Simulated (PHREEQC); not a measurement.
Part of a PHREEQC output (ion-association model, wateq4f.dat) (species under 1e-09 mol/kgw left out):

```
Initial solution 1.

-----------------------------Solution composition------------------------------

	Elements           Molality       Moles

	Br                2.860e-05   2.860e-05
	Ca                3.176e-03   3.176e-03
	Cl                7.463e-03   7.463e-03
	K                 7.279e-03   7.279e-03
	Mg                5.648e-03   5.648e-03
	Na                5.362e-03   5.362e-03
	S(6)              1.356e-02   1.356e-02

----------------------------Description of solution----------------------------

                                       pH  =   3.070
                                       pe  =  10.300
                        Activity of water  =   0.999
                 Ionic strength (mol/kgw)  =   4.398e-02
                       Mass of water (kg)  =   1.000e+00
                 Total alkalinity (eq/kg)  =  -1.361e-03
                       Temperature (°C)  =  10.00
                  Electrical balance (eq)  =  -2.968e-03
 Percent error, 100*(Cat-|An|)/(Cat+|An|)  =  -5.42
                               Iterations  =   4
                                  Total H  = 1.110138e+02
                                  Total O  = 5.556047e+01

----------------------------Distribution of species----------------------------

                                               Log       Log       Log    mole V
   Species          Molality    Activity  Molality  Activity     Gamma  cm³/mol

   H+              9.877e-04   8.511e-04    -3.005    -3.070    -0.065      0.00
   H2O             5.551e+01   9.993e-01     1.744    -0.000     0.000     18.02
Br            2.860e-05
   Br-             2.860e-05   2.380e-05    -4.544    -4.623    -0.080     (0)
Ca            3.176e-03
   Ca+2            2.224e-03   1.105e-03    -2.653    -2.957    -0.304     (0)
   CaSO4           9.469e-04   9.565e-04    -3.024    -3.019     0.004     (0)
   CaHSO4+         4.891e-06   4.071e-06    -5.311    -5.390    -0.080     (0)
Cl            7.463e-03
   Cl-             7.463e-03   6.157e-03    -2.127    -2.211    -0.084     (0)
K             7.279e-03
   K+              7.092e-03   5.851e-03    -2.149    -2.233    -0.084     (0)
   KSO4-           1.871e-04   1.570e-04    -3.728    -3.804    -0.076     (0)
Mg            5.648e-03
   Mg+2            4.051e-03   2.055e-03    -2.392    -2.687    -0.295     (0)
   MgSO4           1.597e-03   1.613e-03    -2.797    -2.792     0.004     (0)
Na            5.362e-03
   Na+             5.243e-03   4.374e-03    -2.280    -2.359    -0.079     (0)
   NaSO4-          1.189e-04   9.977e-05    -3.925    -4.001    -0.076     (0)
S(6)          1.356e-02
   SO4-2           1.034e-02   5.030e-03    -1.985    -2.298    -0.313     (0)
   MgSO4           1.597e-03   1.613e-03    -2.797    -2.792     0.004     (0)
   CaSO4           9.469e-04   9.565e-04    -3.024    -3.019     0.004     (0)
   HSO4-           3.684e-04   3.065e-04    -3.434    -3.514    -0.080     (0)
   KSO4-           1.871e-04   1.570e-04    -3.728    -3.804    -0.076     (0)
   NaSO4-          1.189e-04   9.977e-05    -3.925    -4.001    -0.076     (0)
   CaHSO4+         4.891e-06   4.071e-06    -5.311    -5.390    -0.080     (0)

------------------------------Saturation indices-------------------------------

  Phase               SI** log IAP   log K(283 K,   1 atm)

  Brucite         -14.44      3.45   17.89  Mg(OH)2
  Epsomite         -2.74     -4.99   -2.25  MgSO4:7H2O
  Gypsum           -0.66     -5.26   -4.59  CaSO4:2H2O
  H2(g)           -26.74    -29.82   -3.08  H2
  H2O(g)           -1.92     -0.00    1.92  H2O
  Halite           -6.12     -4.57    1.55  NaCl
  Mirabilite       -5.17     -7.02   -1.85  Na2SO4:10H2O
  O2(g)           -35.07    -37.83   -2.77  O2
  Portlandite     -20.82      3.18   24.00  Ca(OH)2
  Thenardite       -6.86     -7.02   -0.16  Na2SO4

**For a gas, SI = log10(fugacity). Fugacity = pressure * phi / 1 atm.
  For ideal gases, phi = 1.
```

Task: What share of the Na does its main species hold, and what mean charge does dissolved Na carry?

Result: Na+ holds 98 % of the Na; over all its species the charge per Na is 0.96.

No solid was allowed to form. At this temperature some constants are extrapolated from 25 °C, and those without enthalpy data are left unchanged. Rows of some solids may be left out of the saturation table. Solids whose constants lack an enthalpy keep their 25 °C log K in the table.
